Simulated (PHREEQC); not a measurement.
0.041 mol of Quartz (SiO2) reacts with 1 kg of water at 10 °C by the database's rate law, with 19 m² per mol, salt factor 1. Oxygen is held at 0.21 atm. CO2 is held at log p = -0.5 (atm). Precipitation was switched off in this run.

Equilibrium calculation in PHREEQC: ion-association model, phreeqc.dat.

Problem. Predict SI of Quartz at time (s) = 1110000, 4.42e8, 7.00e8.

Solution. 
```tsv
time (s)	SI of Quartz
1110000	-4.38
4.42e8	-1.78
7.00e8	-1.58
```

Complexes and solids missing from the database can't appear. At this temperature some constants are extrapolated from 25 °C, and those without enthalpy data are left unchanged.
